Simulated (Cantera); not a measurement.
A closed system holds: 1 mol CHF3, a varied amount of HCl, at 2548 K and 0.450 bar.

Points: n(HCl) (mol) = 0.069, 0.083, 0.099, 0.12, 0.14, 0.17, 0.2, 0.25, 0.29, 0.35, 0.42.

Cantera's Mixture.equilibrate('TP', solver="vcs", rtol=1e-11, max_steps=5000) on the NASA tables stopped like this:

```
ERROR: FAILURE its = 5001!

*******************************************************************************
CanteraError thrown by MultiPhase::equilibrate:
VCS solver failed. Return code: -1
*******************************************************************************
```

Problem. What got this run through?

Solution. Several could match; the one computed here: The failure is numerical, not chemical. The same input converged with solver="gibbs", rtol=1e-10, max_steps=50000, and the result passed a check of the equilibrium conditions:
```
T = 2548 K  P = 45000 Pa  n(HCl) = 0.069 mol  gas = 1.928 mol
   x: HF 5.536e-01  CF2 1.989e-01  CF4 1.220e-01  F 7.353e-02  CL 3.460e-02  CF3 1.321e-02  CF 2.775e-03  HCL 8.742e-04  CLF 1.276e-04  CCLF3 1.241e-04  H 3.781e-05  CL2 3.646e-05  C2F4 2.598e-05  CHF3 2.487e-05  C2F2 2.468e-05
   condensed (mol): C(gr) 0.35
T = 2548 K  P = 45000 Pa  n(HCl) = 0.083 mol  gas = 1.952 mol
   x: HF 5.536e-01  CF2 1.963e-01  CF4 1.188e-01  F 7.303e-02  CL 4.107e-02  CF3 1.294e-02  CF 2.756e-03  HCL 1.045e-03  CLF 1.505e-04  CCLF3 1.444e-04  CL2 5.138e-05  H 3.807e-05  C2F4 2.528e-05  CHF3 2.454e-05  C2F2 2.435e-05
   condensed (mol): C(gr) 0.3538
T = 2548 K  P = 45000 Pa  n(HCl) = 0.099 mol  gas = 1.98 mol
   x: HF 5.537e-01  CF2 1.933e-01  CF4 1.152e-01  F 7.247e-02  CL 4.827e-02  CF3 1.265e-02  CF 2.735e-03  HCL 1.238e-03  CLF 1.755e-04  CCLF3 1.658e-04  CL2 7.097e-05  H 3.836e-05  C2F4 2.451e-05  CHF3 2.417e-05  C2F2 2.398e-05
   condensed (mol): C(gr) 0.3581
T = 2548 K  P = 45000 Pa  n(HCl) = 0.12 mol  gas = 2.017 mol
   x: HF 5.537e-01  CF2 1.894e-01  CF4 1.106e-01  F 7.175e-02  CL 5.740e-02  CF3 1.227e-02  CF 2.708e-03  HCL 1.487e-03  CLF 2.067e-04  CCLF3 1.913e-04  CL2 1.004e-04  H 3.875e-05  CHF3 2.369e-05  C2F4 2.355e-05  C2F2 2.350e-05
   condensed (mol): C(gr) 0.3639
T = 2548 K  P = 45000 Pa  n(HCl) = 0.14 mol  gas = 2.052 mol
   x: HF 5.538e-01  CF2 1.858e-01  CF4 1.065e-01  F 7.107e-02  CL 6.579e-02  CF3 1.193e-02  CF 2.682e-03  HCL 1.721e-03  CLF 2.346e-04  CCLF3 2.131e-04  CL2 1.319e-04  H 3.913e-05  CHF3 2.324e-05  C2F2 2.306e-05  C2F4 2.267e-05
   condensed (mol): C(gr) 0.3695
T = 2548 K  P = 45000 Pa  n(HCl) = 0.17 mol  gas = 2.104 mol
   x: HF 5.539e-01  CF2 1.806e-01  CF4 1.006e-01  CL 7.784e-02  F 7.006e-02  CF3 1.143e-02  CF 2.644e-03  HCL 2.065e-03  CLF 2.737e-04  CCLF3 2.416e-04  CL2 1.846e-04  H 3.970e-05  CHF3 2.260e-05  C2F2 2.241e-05  C2F4 2.141e-05
   condensed (mol): C(gr) 0.3779
T = 2548 K  P = 45000 Pa  n(HCl) = 0.2 mol  gas = 2.156 mol
   x: HF 5.541e-01  CF2 1.756e-01  CF4 9.507e-02  CL 8.929e-02  F 6.908e-02  CF3 1.095e-02  CF 2.607e-03  HCL 2.404e-03  CLF 3.095e-04  CCLF3 2.656e-04  CL2 2.428e-04  H 4.028e-05  CHF3 2.197e-05  C2F2 2.179e-05  C2F4 2.023e-05
   condensed (mol): C(gr) 0.3863
T = 2548 K  P = 45000 Pa  n(HCl) = 0.25 mol  gas = 2.242 mol
   x: HF 5.544e-01  CF2 1.675e-01  CL 1.072e-01  CF4 8.656e-02  F 6.748e-02  CF3 1.021e-02  HCL 2.955e-03  CF 2.547e-03  CLF 3.629e-04  CL2 3.498e-04  CCLF3 2.972e-04  H 4.126e-05  CHF3 2.098e-05  C2F2 2.079e-05  C2F4 1.842e-05
   condensed (mol): C(gr) 0.4006
T = 2548 K  P = 45000 Pa  n(HCl) = 0.29 mol  gas = 2.311 mol
   x: HF 5.547e-01  CF2 1.614e-01  CL 1.205e-01  CF4 8.033e-02  F 6.623e-02  CF3 9.654e-03  HCL 3.387e-03  CF 2.499e-03  CL2 4.422e-04  CLF 4.004e-04  CCLF3 3.159e-04  H 4.206e-05  CHF3 2.022e-05  C2F2 2.003e-05  C2F4 1.710e-05
   condensed (mol): C(gr) 0.4122
T = 2548 K  P = 45000 Pa  n(HCl) = 0.35 mol  gas = 2.413 mol
   x: HF 5.553e-01  CF2 1.526e-01  CL 1.390e-01  CF4 7.184e-02  F 6.441e-02  CF3 8.878e-03  HCL 4.022e-03  CF 2.431e-03  CL2 5.887e-04  CLF 4.493e-04  CCLF3 3.352e-04  H 4.329e-05  CHF3 1.914e-05  C2F2 1.894e-05  C2F4 1.529e-05
   condensed (mol): C(gr) 0.4298
T = 2548 K  P = 45000 Pa  n(HCl) = 0.42 mol  gas = 2.532 mol
   x: HF 5.560e-01  CL 1.587e-01  CF2 1.430e-01  CF4 6.306e-02  F 6.234e-02  CF3 8.052e-03  HCL 4.751e-03  CF 2.353e-03  CL2 7.674e-04  CLF 4.965e-04  CCLF3 3.471e-04  H 4.478e-05  CHF3 1.796e-05  C2F2 1.774e-05  C2F4 1.342e-05
   condensed (mol): C(gr) 0.4507
```

The gas is ideal and each condensed phase is pure. The tables' values for C2F4 are old estimates; treat these amounts as uncertain. Gases not in the tables: C2F6 and larger saturated fluorocarbons.
